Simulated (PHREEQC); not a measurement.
PHREEQC input (ion-association model, wateq4f.dat):

```
SOLUTION 1
  temp 25
  units mmol/kgw
  pH 7 charge
  Na 3.8
  Si 5.1
  K 10.2
END
```

Output (species under 1e-12 mol/kgw left out):

```
Initial solution 1.

-----------------------------Solution composition------------------------------

	Elements           Molality       Moles

	K                 1.020e-02   1.020e-02
	Na                3.800e-03   3.800e-03
	Si                5.100e-03   5.100e-03

----------------------------Description of solution----------------------------

                                       pH  =  11.880      Charge balance
                                       pe  =   4.000
                        Activity of water  =   1.000
                 Ionic strength (mol/kgw)  =   1.434e-02
                       Mass of water (kg)  =   1.000e+00
                 Total alkalinity (eq/kg)  =   1.400e-02
                       Temperature (°C)  =  25.00
                  Electrical balance (eq)  =  -4.690e-14
 Percent error, 100*(Cat-|An|)/(Cat+|An|)  =  -0.00
                               Iterations  =   9
                                  Total H  = 1.110360e+02
                                  Total O  = 5.553521e+01

----------------------------Distribution of species----------------------------

                                               Log       Log       Log    mole V
   Species          Molality    Activity  Molality  Activity     Gamma  cm³/mol

   OH-             8.594e-03   7.595e-03    -2.066    -2.119    -0.054     (0)
   H+              1.462e-12   1.318e-12   -11.835   -11.880    -0.045      0.00
   H2O             5.551e+01   9.995e-01     1.744    -0.000     0.000     18.07
K             1.020e-02
   K+              1.020e-02   9.018e-03    -1.991    -2.045    -0.053     (0)
Na            3.800e-03
   Na+             3.800e-03   3.374e-03    -2.420    -2.472    -0.052     (0)
Si            5.100e-03
   H3SiO4-         4.720e-03   4.180e-03    -2.326    -2.379    -0.053     (0)
   H2SiO4-2        3.432e-04   2.158e-04    -3.464    -3.666    -0.202     (0)
   H4SiO4          3.722e-05   3.735e-05    -4.429    -4.428     0.001     (0)

------------------------------Saturation indices-------------------------------

  Phase               SI** log IAP   log K(298 K,   1 atm)

  Chalcedony       -0.88     -4.43   -3.55  SiO2
  Cristobalite     -0.84     -4.43   -3.59  SiO2
  H2(g)           -31.76    -34.91   -3.15  H2
  H2O(g)           -1.51     -0.00    1.51  H2O
  O2(g)           -19.67    -22.56   -2.89  O2
  Quartz           -0.45     -4.43   -3.98  SiO2
  Silicagel        -1.41     -4.43   -3.02  SiO2
  SiO2(a)          -1.72     -4.43   -2.71  SiO2

**For a gas, SI = log10(fugacity). Fugacity = pressure * phi / 1 atm.
  For ideal gases, phi = 1.
```

This is a speciation only: nothing precipitates in the calculation. Rows of some solids may be left out of the saturation table. The pe isn't typed and stays at its default of 4, so the indices of metals, sulfur and redox gases mean little.
